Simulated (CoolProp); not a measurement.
The fluid at 298.15 K and 0.0118 MPa expands adiabatically to 0.00418 MPa with isentropic efficiency 1. The same conditions are run with several fluids, on thermodynamics alone (safety and materials aside).

Model: reference Helmholtz-energy equation of state of each fluid (diethyl ether: Thol 2014; propylene: Lemmon 2013; isobutane: Bücker 2006; R125: Lemmon 2005; R13: Platzer 1990), in CoolProp. The equations of Platzer and Polt are older, rougher fits.

| fluid | work (kJ/kg) | final temperature (K) | final density (kg/m³) |
|---|---|---|---|
| diethyl ether | 33.3 | 276.9 | 0.135 |
| propylene | 57.0 | 259.0 | 0.0818 |
| isobutane | 42.2 | 271.7 | 0.108 |
| R125 | 20.4 | 271.3 | 0.223 |
| R13 | 23.0 | 260.7 | 0.202 |
